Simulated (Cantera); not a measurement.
## Reactions in the system C-Cl-Ti

Cantera with NASA thermochemical tables; ideal gases at 1 bar, condensed phases pure. Values are per mole of reaction as written; species without (g) are pure solids or liquids, kept so even where they would boil at 1 bar. TiC: taken at fixed stoichiometry.

2 TiCl2 + C ⇌ 2 Ti + CCl4(g)

```json
[
 {"T (K)": "373", "ΔH° (kJ)": "934.1", "ΔS° (J/K)": "188.0", "ΔG° (kJ)": "864.0", "log10 K": "-120.99"},
 {"T (K)": "383", "ΔH° (kJ)": "934.0", "ΔS° (J/K)": "187.6", "ΔG° (kJ)": "862.1", "log10 K": "-117.58"},
 {"T (K)": "393", "ΔH° (kJ)": "933.8", "ΔS° (J/K)": "187.2", "ΔG° (kJ)": "860.3", "log10 K": "-114.34"},
 {"T (K)": "403", "ΔH° (kJ)": "933.7", "ΔS° (J/K)": "186.8", "ΔG° (kJ)": "858.4", "log10 K": "-111.26"},
 {"T (K)": "413", "ΔH° (kJ)": "933.5", "ΔS° (J/K)": "186.5", "ΔG° (kJ)": "856.5", "log10 K": "-108.33"},
 {"T (K)": "423", "ΔH° (kJ)": "933.4", "ΔS° (J/K)": "186.1", "ΔG° (kJ)": "854.7", "log10 K": "-105.54"},
 {"T (K)": "433", "ΔH° (kJ)": "933.2", "ΔS° (J/K)": "185.8", "ΔG° (kJ)": "852.8", "log10 K": "-102.87"},
 {"T (K)": "443", "ΔH° (kJ)": "933.1", "ΔS° (J/K)": "185.5", "ΔG° (kJ)": "850.9", "log10 K": "-100.33"},
 {"T (K)": "453", "ΔH° (kJ)": "932.9", "ΔS° (J/K)": "185.1", "ΔG° (kJ)": "849.1", "log10 K": "-97.90"},
 {"T (K)": "463", "ΔH° (kJ)": "932.8", "ΔS° (J/K)": "184.8", "ΔG° (kJ)": "847.2", "log10 K": "-95.58"},
 {"T (K)": "473", "ΔH° (kJ)": "932.6", "ΔS° (J/K)": "184.5", "ΔG° (kJ)": "845.4", "log10 K": "-93.36"}
]
```

8 Cl(g) + TiC ⇌ CCl4(g) + TiCl4

```tsv
T (K)	ΔH° (kJ)	ΔS° (J/K)	ΔG° (kJ)	log10 K
373	-1684.8	-779.0	-1394.3	195.25
383	-1684.7	-778.5	-1386.5	189.09
393	-1684.5	-778.0	-1378.7	183.25
403	-1684.3	-777.6	-1371.0	177.69
413	-1684.2	-777.2	-1363.2	172.41
423	-1684.0	-776.8	-1355.4	167.37
433	-1683.8	-776.4	-1347.6	162.57
443	-1683.6	-776.0	-1339.9	157.98
453	-1683.5	-775.6	-1332.1	153.60
463	-1683.3	-775.2	-1324.4	149.41
473	-1683.1	-774.9	-1316.6	145.40
```

CCl4(g) + 2 TiCl2 ⇌ C + 2 TiCl4

```csv
T (K),ΔH° (kJ),ΔS° (J/K),ΔG° (kJ),log10 K
373,-476.2,41.9,-491.9,68.88
383,-475.6,43.7,-492.3,67.14
393,-474.9,45.4,-492.7,65.49
403,-474.2,47.1,-493.2,63.92
413,-473.6,48.7,-493.7,62.44
423,-472.9,50.2,-494.2,61.02
433,-472.3,51.7,-494.7,59.67
443,-471.7,53.2,-495.2,58.39
453,-471.0,54.5,-495.7,57.16
463,-470.4,55.9,-496.3,55.99
473,-469.8,57.2,-496.9,54.87
```
